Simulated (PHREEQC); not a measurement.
Dissolve 0.0091 mol HF, 0.1 mol (CH3)4NF and 0.3 mol H3PO4 per kg of water at 25 °C. Closed to the air; pH follows from the charge balance.

Computed with PHREEQC (ion-association model, phreeqc.dat).

```csv
quantity,before,after
pH,1.81,1.38
ionic strength (mol/kgw),0.119,0.0494
H3PO4 (mol/kgw),0.189,0.251
H2PO4- (mol/kgw),0.111,0.0492
HF (mol/kgw),0.0988,0.00891
F- (mol/kgw),0.00589,0.000175
```

Task: Which change was made?
(A) 0.24 mol/kgw HCl added
(B) (CH3)4NF left out
(C) HF left out
(D) temperature from 25 to 50 °C
(E) HF from 0.0091 to 0.0182 mol/kgw

Result: B, (CH3)4NF left out

This is a speciation only: nothing precipitates in the calculation. (CH3)4N+ isn't in the database: it is added as a free cation with an ion size of 4 Å.
